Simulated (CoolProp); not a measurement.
A single-stage vapour-compression cycle with diethyl ether: evaporating at 319.15 K (dew point), condensing at 348.15 K (bubble point), superheat 8 K, subcooling 2 K, compressor efficiency 0.8, no pressure losses. Each further row changes one setting.

Model: reference Helmholtz-energy equation of state, Thol 2014, in CoolProp.

| case | cooling COP | pressure ratio | discharge temperature (K) | refrigerating effect (kJ/kg) | volumetric capacity (kJ/m³) |
|---|---|---|---|---|---|
| as stated | ___ | 2.35 | 352.5 | 296 | 1280 |
| evaporating temperature 324.15 K | 9.92 | ___ | ___ | ___ | 1530 |
| condensing temperature 343.15 K | ___ | 2.05 | 348.3 | 308 | 1330 |
| subcooling 7 K | 8.24 | 2.35 | 352.5 | 308 | 1330 |
| superheat 18 K | 8.08 | 2.35 | ___ | 314 | 1310 |
| compressor efficiency 0.7 | ___ | 2.35 | ___ | 296 | 1280 |

Problem. Fill in the missing entries.

Solution. 
- as stated, cooling COP: 7.91
- evaporating temperature 324.15 K, pressure ratio: 2.00
- evaporating temperature 324.15 K, discharge temperature (K): 352.9
- evaporating temperature 324.15 K, refrigerating effect (kJ/kg): 303
- condensing temperature 343.15 K, cooling COP: 9.80
- superheat 18 K, discharge temperature (K): 362.4
- compressor efficiency 0.7, cooling COP: 6.92
- compressor efficiency 0.7, discharge temperature (K): 355.2
